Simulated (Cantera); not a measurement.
Charge: 1 mol HMDSO, 0.12 mol O3, 4 mol N2.

Cantera equilibrium calculation (NASA polynomials, part measured and part estimated; ideal gas, pure solids and liquids). Candidate condensed phases: C, C6H6, C7H8, C8H18, H2O, Si, SiC, SiO2, Si2N2O, Si3N4; 151 gas species. The feed counts by its element totals alone. N2 is the only nitrogen source here; it is nearly inert below about 1500 K, so the nitride shown seldom forms there in practice. Mutual solubility and eutectic melting of coexisting phases are not modelled. The tables hold silica as quartz up to 1696 K and as liquid above; real silica turns to tridymite and cristobalite and melts near 1996 K. The numbers say what is thermodynamically allowed, not how fast it happens.

What condenses at these points (T in K, P in Pa): (1675, 1900); (1475, 13); (1075, 98); (1775, 100000); (1375, 260); (1075, 14000)?


```csv
T (K),P in Pa,condensed phases,Si condensed (%)
1675,1900,C + SiC,99.7
1475,13,C + SiC,99.9
1075,98,C + Si2N2O,100.0
1775,100000,C + SiC + Si2N2O,99.8
1375,260,C + Si2N2O,100.0
1075,14000,C + SiO2 + Si2N2O,100.0
```
